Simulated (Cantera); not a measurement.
Charge: 1 mol TiN, 3.1 mol Cl2, 13 mol H2, at 1600 K and 4.30 Pa.

These are equilibrium values from Cantera (NASA tables, ideal gas, pure condensed phases), not measurements of a reactor. Candidate condensed phases: NH4Cl, Ti, TiCl2, TiCl3, TiCl4, TiN; 17 gas species. The tables' values for TiCl2 are old estimates; treat these amounts as uncertain. TiN: taken at fixed stoichiometry. The numbers say what is thermodynamically allowed, not how fast it happens.

Base state: H2 0.646, HCl 0.298, TiCl3 0.0182, N2 0.0156, TiCl2 0.0129, H 0.00667, Cl 0.00243, TiCl4 7.37e-5 (mole fractions); condensed: TiN(s).

Question: What changes in the equilibrium state with this change: H2 from 13 to 1.6 mol?

Answer: 
```
species       before    after
-----------  -------  -------
HCl            0.298    0.636
TiCl3         0.0182    0.189
N2            0.0156    0.105
H2             0.646   0.0161
TiCl4        7.37e-5   0.0104
Cl           0.00243   0.0328
TiCl2         0.0129  0.00990
TiCl         4.03e-5  2.28e-6
H            0.00667  0.00105
TiN(s), mol    0.492        0
```
